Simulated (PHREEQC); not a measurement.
PHREEQC input (ion-association model, phreeqc.dat):

```
SOLUTION 1
  temp 25
  units mol/kgw
  pH 7 charge
  F 0.01292
  N(-3) 0.00274
  Si 0.00017
  P 9.7e-05
END
```

Output:

```
Initial solution 1.

-----------------------------Solution composition------------------------------

	Elements           Molality       Moles

	F                 1.292e-02   1.292e-02
	N(-3)             2.740e-03   2.740e-03
	P                 9.700e-05   9.700e-05
	Si                1.700e-04   1.700e-04

----------------------------Description of solution----------------------------

                                       pH  =   2.827      Charge balance
                                       pe  =   4.000
    Specific Conductance (µS/cm,  25°C)  = 923
                        Density (g/cm³)  =   0.99721
                               Volume (L)  =   1.00312
                        Activity of water  =   1.000
                 Ionic strength (mol/kgw)  =   4.501e-03
                       Mass of water (kg)  =   1.000e+00
                 Total alkalinity (eq/kg)  =  -1.028e-02
                       Temperature (°C)  =  25.00
                  Electrical balance (eq)  =  -2.353e-17
 Percent error, 100*(Cat-|An|)/(Cat+|An|)  =  -0.00
                               Iterations  =  13
                                  Total H  = 1.110332e+02
                                  Total O  = 5.550660e+01

----------------------------Distribution of species----------------------------

                                               Log       Log       Log    mole V
   Species          Molality    Activity  Molality  Activity     Gamma  cm³/mol

   H+              1.591e-03   1.490e-03    -2.798    -2.827    -0.029      0.00
   OH-             7.307e-12   6.792e-12   -11.136   -11.168    -0.032     -4.07
   H2O             5.551e+01   9.997e-01     1.744    -0.000     0.000     18.07
F             1.292e-02
   HF              7.875e-03   7.883e-03    -2.104    -2.103     0.000     12.50
   F-              3.796e-03   3.528e-03    -2.421    -2.452    -0.032     -1.28
   SiF6-2          1.700e-04   1.280e-04    -3.770    -3.893    -0.123     42.71
   HF2-            1.147e-04   1.067e-04    -3.940    -3.972    -0.031     22.09
H(0)          3.139e-17
   H2              1.570e-17   1.571e-17   -16.804   -16.804     0.000     28.61
N(-3)         2.740e-03
   NH4+            2.740e-03   2.543e-03    -2.562    -2.595    -0.032     17.99
   NH3             9.717e-10   9.727e-10    -9.012    -9.012     0.000     24.42
O(0)          0.000e+00
   O2              0.000e+00   0.000e+00   -58.773   -58.773     0.000     30.40
P             9.700e-05
   H2PO4-          8.055e-05   7.507e-05    -4.094    -4.125    -0.031     33.25
   H3PO4           1.645e-05   1.647e-05    -4.784    -4.783     0.000     47.41
   HPO4-2          4.155e-09   3.128e-09    -8.381    -8.505    -0.123      6.84
   PO4-3           1.816e-18   9.467e-19   -17.741   -18.024    -0.283    -22.94
Si            1.700e-04
   SiF6-2          1.700e-04   1.280e-04    -3.770    -3.893    -0.123     42.71
   H4SiO4          8.880e-09   8.889e-09    -8.052    -8.051     0.000     52.08
   H3SiO4-         9.459e-16   8.798e-16   -15.024   -15.056    -0.031     28.01
   H2SiO4-2        5.324e-26   4.017e-26   -25.274   -25.396    -0.122     (0)

------------------------------Saturation indices-------------------------------

  Phase               SI** log IAP   log K(298 K,   1 atm)

  Chalcedony       -4.50     -8.05   -3.55  SiO2
  H2(g)           -13.70    -16.80   -3.10  H2
  H2O(g)           -1.50     -0.00    1.50  H2O
  NH3(g)          -10.81     -9.01    1.80  NH3
  O2(g)           -55.88    -58.77   -2.89  O2
  Quartz           -4.07     -8.05   -3.98  SiO2
  SiO2(a)          -5.34     -8.05   -2.71  SiO2

**For a gas, SI = log10(fugacity). Fugacity = pressure * phi / 1 atm.
  For ideal gases, phi = 1.
```

This is a speciation only: nothing precipitates in the calculation. Species that the database lacks are ignored. SiF6-2 is the database's only silicon fluoride. Rows of some solids may be left out of the saturation table. The pe isn't typed and stays at its default of 4, so the indices of metals, sulfur and redox gases mean little. The printed conductance leaves out ions that have no diffusion coefficient in the database.
